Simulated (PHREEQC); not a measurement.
Part of a PHREEQC output (ion-association model, phreeqc.dat) (species under 1e-09 mol/kgw left out):

```
Initial solution 1.

-----------------------------Solution composition------------------------------

	Elements           Molality       Moles

	Mn(2)             9.300e-02   9.300e-02
	S(6)              9.300e-02   9.300e-02

----------------------------Description of solution----------------------------

                                       pH  =   6.439      Charge balance
                                       pe  =   4.000
    Specific Conductance (µS/cm,  20°C)  = 7649
                        Density (g/cm³)  =   1.01133
                               Volume (L)  =   1.00268
                        Activity of water  =   0.998
                 Ionic strength (mol/kgw)  =   2.111e-01
                       Mass of water (kg)  =   1.000e+00
                 Total alkalinity (eq/kg)  =   1.827e-16
                       Temperature (°C)  =  20.00
                  Electrical balance (eq)  =   2.338e-12
 Percent error, 100*(Cat-|An|)/(Cat+|An|)  =   0.00
                               Iterations  =   7
                                  Total H  = 1.110124e+02
                                  Total O  = 5.587822e+01

----------------------------Distribution of species----------------------------

                                               Log       Log       Log    mole V
   Species          Molality    Activity  Molality  Activity     Gamma  cm³/mol

   H+              4.572e-07   3.643e-07    -6.340    -6.439    -0.099      0.00
   OH-             2.661e-08   1.875e-08    -7.575    -7.727    -0.152     -3.71
   H2O             5.551e+01   9.975e-01     1.744    -0.001     0.000     18.05
Mn(2)         9.300e-02
   Mn+2            5.277e-02   1.714e-02    -1.278    -1.766    -0.488    -17.60
   MnSO4           4.023e-02   4.223e-02    -1.395    -1.374     0.021     24.92
   MnOH+           1.082e-06   7.972e-07    -5.966    -6.098    -0.133     (0)
S(6)          9.300e-02
   SO4-2           5.277e-02   1.526e-02    -1.278    -1.816    -0.539     15.34
   MnSO4           4.023e-02   4.223e-02    -1.395    -1.374     0.021     24.92
   HSO4-           6.511e-07   4.858e-07    -6.186    -6.314    -0.127     40.28

------------------------------Saturation indices-------------------------------

  Phase               SI** log IAP   log K(293 K,   1 atm)

  H2(g)           -20.92    -24.01   -3.09  H2
  H2O(g)           -1.63     -0.00    1.63  H2O
  Hausmannite      -8.08     54.21   62.29  Mn3O4
  Manganite        -3.79     21.55   25.34  MnOOH
  O2(g)           -43.16    -46.01   -2.85  O2
  Pyrochroite      -4.09     11.11   15.20  Mn(OH)2
  Pyrolusite      -10.21     31.99   42.19  MnO2:H2O

**For a gas, SI = log10(fugacity). Fugacity = pressure * phi / 1 atm.
  For ideal gases, phi = 1.
```

What share of the S does its main species hold, and what mean charge does dissolved S carry?

SO4-2 holds 57 % of the S; over all its species the charge per S is -1.13.

No solid was allowed to form. Complexes and solids missing from the database can't appear. Rows of some solids may be left out of the saturation table. The pe isn't typed and stays at its default of 4, so the indices of metals, sulfur and redox gases mean little.
